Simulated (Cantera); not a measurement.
## Reactions in the system Al-F-N

Standard-state values (1 bar) from the NASA 1993 polynomials, evaluated with Cantera. Values are per mole of reaction as written; species without (g) are pure solids or liquids, kept so even where they would boil at 1 bar.

N(g) + AlF₃(g) = Al(g) + NF₃(g)

```
T (K)  ΔH° (kJ)  ΔS° (J/K)  ΔG° (kJ)  log10 K
-----  --------  ---------  --------  -------
300       934.6       -4.7     936.0  -162.97
500       933.4       -7.8     937.3   -97.92
550       933.3       -8.1     937.7   -89.06
600       933.1       -8.4     938.1   -81.67
650       933.0       -8.6     938.6   -75.42
700       932.9       -8.7     939.0   -70.07
750       932.8       -8.8     939.4   -65.43
800       932.8       -8.9     939.9   -61.37
850       932.7       -8.9     940.3   -57.78
900       932.7       -8.9     940.8   -54.60
950       932.7       -8.9     941.2   -51.75
```
